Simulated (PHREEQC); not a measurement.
A made-up water analysis in mg/L, 25 °C, pH 6.73, pe 0.9:

```csv
constituent,mg/L
Na,83.5
K,103
Ca,73.3
Mg,2.23
Cl,9.96
S(6) as SO4,54.9
Alkalinity as HCO3,517
Sr,2.78
Ba,2.75
N(-3) as NH4,0.152
```

Valence states are taken as typed.

Model: ion-association model, phreeqc.dat, run in PHREEQC.

This is a speciation only: nothing precipitates in the calculation.

### Question
Order these C species by the share of C that they hold, largest first: CO2, HCO3-, CaHCO3+, NaHCO3.

### Answer
HCO3- (72 %), CO2 (27 %), CaHCO3+ (0.98 %), NaHCO3 (0.12 %)

### Question
Order these Mg species by the share of Mg that they hold, largest first: MgHCO3+, MgCO3, MgSO4, Mg+2.

### Answer
Mg+2 (90 %), MgHCO3+ (5.8 %), MgSO4 (4.4 %), MgCO3 (0.11 %)

The pH is 6.73 and the ionic strength 0.0120 mol/kgw. Saturation is exceeded, for instance for Barite; the values hold only as long as no solid forms.
